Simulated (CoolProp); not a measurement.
A single-stage vapour-compression cycle with the fluid: evaporating at 304.15 K (dew point), condensing at 334.15 K (bubble point), superheat 5 K, subcooling 2 K, compressor efficiency 0.8, no pressure losses. The same conditions are run with several fluids, on thermodynamics alone (safety and materials aside).

The numbers come from the reference Helmholtz-energy equation of state of each fluid (R1234ze(Z): Akasaka 2019; propylene: Lemmon 2013; R1336mzz(Z): McLinden 2020; c-C4F8 (RC318): Platzer 1990; C3F8 (R218): Lemmon 2006; R21: Platzer 1990) in CoolProp. The equations of Platzer and Polt are older, rougher fits.

```csv
fluid,cooling COP,pressure ratio,discharge temperature (K),refrigerating effect (kJ/kg),volumetric capacity (kJ/m³)
R1234ze(Z),7.22,2.44,342.7,170,1770
propylene,6.29,1.93,348.2,251,6890
R1336mzz(Z),7.15,2.72,334.4,135,834
c-C4F8 (RC318),6.42,2.28,334.2,72.9,2400
C3F8 (R218),4.85,2.04,336.1,40.6,3960
R21,7.38,2.41,357.8,200,1890
```

The compression ends wet for: c-C4F8 (RC318).
